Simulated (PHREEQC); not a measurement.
Part of a PHREEQC output (ion-association model, wateq4f.dat) (species under 1e-09 mol/kgw left out):

```
Initial solution 1.

-----------------------------Solution composition------------------------------

	Elements           Molality       Moles

	Ag                1.200e-01   1.200e-01
	Mn(2)             6.900e-03   6.900e-03
	N(5)              1.338e-01   1.338e-01

----------------------------Description of solution----------------------------

                                       pH  =   6.311      Charge balance
                                       pe  =   4.000
                        Activity of water  =   0.996
                 Ionic strength (mol/kgw)  =   1.363e-01
                       Mass of water (kg)  =   1.000e+00
                 Total alkalinity (eq/kg)  =   4.498e-15
                       Temperature (°C)  =  35.00
                  Electrical balance (eq)  =  -1.106e-11
 Percent error, 100*(Cat-|An|)/(Cat+|An|)  =  -0.00
                               Iterations  =   4
                                  Total H  = 1.110124e+02
                                  Total O  = 5.590762e+01

----------------------------Distribution of species----------------------------

                                               Log       Log       Log    mole V
   Species          Molality    Activity  Molality  Activity     Gamma  cm³/mol

   H+              6.035e-07   4.890e-07    -6.219    -6.311    -0.091      0.00
   OH-             5.698e-08   4.181e-08    -7.244    -7.379    -0.134     (0)
   H2O             5.551e+01   9.956e-01     1.744    -0.002     0.000     18.12
Ag            1.200e-01
   Ag+             1.159e-01   8.816e-02    -0.936    -1.055    -0.119     (0)
   AgNO3           4.108e-03   4.239e-03    -2.386    -2.373     0.014     (0)
   AgOH            1.740e-07   1.795e-07    -6.760    -6.746     0.014     (0)
Mn(2)         6.900e-03
   Mn+2            6.818e-03   2.459e-03    -2.166    -2.609    -0.443     (0)
   Mn(NO3)2        8.159e-05   8.419e-05    -4.088    -4.075     0.014     (0)
   MnOH+           3.726e-07   2.832e-07    -6.429    -6.548    -0.119     (0)
N(5)          1.338e-01
   NO3-            1.295e-01   9.375e-02    -0.888    -1.028    -0.140     (0)
   AgNO3           4.108e-03   4.239e-03    -2.386    -2.373     0.014     (0)
   Mn(NO3)2        8.159e-05   8.419e-05    -4.088    -4.075     0.014     (0)

------------------------------Saturation indices-------------------------------

  Phase               SI** log IAP   log K(308 K,   1 atm)

  Ag2O             -1.82     10.51   12.33  Ag2O
  AgMetal           7.86     -5.05  -12.91  Ag
  Birnessite      -12.97     30.63   43.60  MnO2
  H2(g)           -20.62    -23.81   -3.19  H2
  H2O(g)           -1.26     -0.00    1.26  H2O
  Hausmannite      -7.99     50.65   58.64  Mn3O4
  Manganite        -5.02     20.32   25.34  MnOOH
  Nsutite         -11.93     30.63   42.56  MnO2
  O2(g)           -38.68    -41.63   -2.96  O2
  Pyrochroite      -5.19     10.01   15.20  Mn(OH)2
  Pyrolusite       -9.20     30.63   39.83  MnO2

**For a gas, SI = log10(fugacity). Fugacity = pressure * phi / 1 atm.
  For ideal gases, phi = 1.
```

Problem. What share of the N does its main species hold, and what mean charge does dissolved N carry?

Solution. NO3- holds 97 % of the N; over all its species the charge per N is -0.97.

No solid was allowed to form. Rows of some solids may be left out of the saturation table. The pe isn't typed and stays at its default of 4, so the indices of metals, sulfur and redox gases mean little. Solids whose constants lack an enthalpy keep their 25 °C log K in the table.
